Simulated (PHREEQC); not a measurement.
Part of a PHREEQC output (ion-association model, wateq4f.dat) (species under 1e-09 mol/kgw left out):

```
Initial solution 1.

-----------------------------Solution composition------------------------------

	Elements           Molality       Moles

	Ba                3.480e-06   3.480e-06
	Ca                6.786e-03   6.786e-03
	Cl                6.205e-03   6.205e-03
	Cu(2)             6.924e-05   6.924e-05
	K                 2.089e-03   2.089e-03
	Li                2.882e-04   2.882e-04
	Mg                2.620e-03   2.620e-03
	Na                7.873e-03   7.873e-03
	S(6)              1.811e-02   1.811e-02

----------------------------Description of solution----------------------------

                                       pH  =   2.150
                                       pe  =  11.600
                        Activity of water  =   0.999
                 Ionic strength (mol/kgw)  =   4.309e-02
                       Mass of water (kg)  =   1.000e+00
                 Total alkalinity (eq/kg)  =  -1.547e-02
                       Temperature (°C)  =  61.00
                  Electrical balance (eq)  =   2.247e-03
 Percent error, 100*(Cat-|An|)/(Cat+|An|)  =   3.81
                               Iterations  =   6
                                  Total H  = 1.110279e+02
                                  Total O  = 5.557867e+01

----------------------------Distribution of species----------------------------

                                               Log       Log       Log    mole V
   Species          Molality    Activity  Molality  Activity     Gamma  cm³/mol

   H+              8.315e-03   7.079e-03    -2.080    -2.150    -0.070      0.00
   H2O             5.551e+01   9.992e-01     1.744    -0.000     0.000     18.33
Ba            3.480e-06
   Ba+2            1.951e-06   8.978e-07    -5.710    -6.047    -0.337     (0)
   BaSO4           1.529e-06   1.544e-06    -5.816    -5.811     0.004     (0)
Ca            6.786e-03
   Ca+2            4.625e-03   2.163e-03    -2.335    -2.665    -0.330     (0)
   CaSO4           1.980e-03   1.999e-03    -2.703    -2.699     0.004     (0)
   CaHSO4+         1.815e-04   1.486e-04    -3.741    -3.828    -0.087     (0)
Cl            6.205e-03
   Cl-             6.204e-03   5.034e-03    -2.207    -2.298    -0.091     (0)
   CuCl+           1.826e-06   1.488e-06    -5.738    -5.827    -0.089     (0)
   CuCl2           5.638e-09   5.694e-09    -8.249    -8.245     0.004     (0)
Cu(2)         6.924e-05
   Cu+2            4.767e-05   2.279e-05    -4.322    -4.642    -0.321     (0)
   CuSO4           1.973e-05   1.993e-05    -4.705    -4.700     0.004     (0)
   CuCl+           1.826e-06   1.488e-06    -5.738    -5.827    -0.089     (0)
   CuCl2           5.638e-09   5.694e-09    -8.249    -8.245     0.004     (0)
K             2.089e-03
   K+              2.006e-03   1.628e-03    -2.698    -2.788    -0.091     (0)
   KSO4-           8.316e-05   6.876e-05    -4.080    -4.163    -0.083     (0)
Li            2.882e-04
   Li+             2.839e-04   2.361e-04    -3.547    -3.627    -0.080     (0)
   LiSO4-          4.294e-06   3.537e-06    -5.367    -5.451    -0.084     (0)
Mg            2.620e-03
   Mg+2            1.400e-03   6.698e-04    -2.854    -3.174    -0.320     (0)
   MgSO4           1.220e-03   1.233e-03    -2.913    -2.909     0.004     (0)
Na            7.873e-03
   Na+             7.712e-03   6.331e-03    -2.113    -2.198    -0.086     (0)
   NaSO4-          1.615e-04   1.335e-04    -3.792    -3.875    -0.083     (0)
S(6)          1.811e-02
   SO4-2           7.489e-03   3.432e-03    -2.126    -2.464    -0.339     (0)
   HSO4-           6.972e-03   5.713e-03    -2.157    -2.243    -0.087     (0)
   CaSO4           1.980e-03   1.999e-03    -2.703    -2.699     0.004     (0)
   MgSO4           1.220e-03   1.233e-03    -2.913    -2.909     0.004     (0)
   CaHSO4+         1.815e-04   1.486e-04    -3.741    -3.828    -0.087     (0)
   NaSO4-          1.615e-04   1.335e-04    -3.792    -3.875    -0.083     (0)
   KSO4-           8.316e-05   6.876e-05    -4.080    -4.163    -0.083     (0)
   CuSO4           1.973e-05   1.993e-05    -4.705    -4.700     0.004     (0)
   LiSO4-          4.294e-06   3.537e-06    -5.367    -5.451    -0.084     (0)
   BaSO4           1.529e-06   1.544e-06    -5.816    -5.811     0.004     (0)

------------------------------Saturation indices-------------------------------

  Phase               SI** log IAP   log K(334 K,   1 atm)

  Antlerite       -16.08     -7.79    8.29  Cu3(OH)4SO4
  Atacamite       -11.00     -5.13    5.86  Cu2(OH)3Cl
  Barite            1.09     -8.51   -9.60  BaSO4
  Brochantite     -23.48     -8.14   15.34  Cu4(OH)6SO4
  Brucite         -13.57      1.13   14.70  Mg(OH)2
  Chalcanthite     -4.58     -7.11   -2.53  CuSO4:5H2O
  Cu(OH)2          -7.78     -0.34    7.44  Cu(OH)2
  CuOCuSO4        -16.17     -7.45    8.72  CuO:CuSO4
  CuSO4            -8.68     -7.11    1.58  CuSO4
  Epsomite         -3.72     -5.64   -1.92  MgSO4:7H2O
  Gypsum           -0.47     -5.13   -4.66  CaSO4:2H2O
  H2(g)           -27.50    -30.79   -3.29  H2
  H2O(g)           -0.68     -0.00    0.68  H2O
  Halite           -6.15     -4.50    1.65  NaCl
  Langite         -21.80     -8.14   13.66  Cu4(OH)6SO4:H2O
  Melanothallite  -12.00     -9.24    2.76  CuCl2
  Mirabilite       -7.25     -6.87    0.39  Na2SO4:10H2O
  O2(g)           -17.37    -20.44   -3.07  O2
  Portlandite     -18.72      1.63   20.35  Ca(OH)2
  Tenorite         -6.76     -0.34    6.42  CuO
  Thenardite       -6.64     -6.86   -0.22  Na2SO4

**For a gas, SI = log10(fugacity). Fugacity = pressure * phi / 1 atm.
  For ideal gases, phi = 1.
```

Task: What share of the Cu does its main species hold, and what mean charge does dissolved Cu carry?

Result: Cu+2 holds 69 % of the Cu; over all its species the charge per Cu is 1.40.

This is a speciation only: nothing precipitates in the calculation. The solution is supersaturated, for example in Barite, so a real one may precipitate; this is no full list. Constants without temperature data keep their 25 °C values here. Rows of some solids may be left out of the saturation table. Solids whose constants lack an enthalpy keep their 25 °C log K in the table.
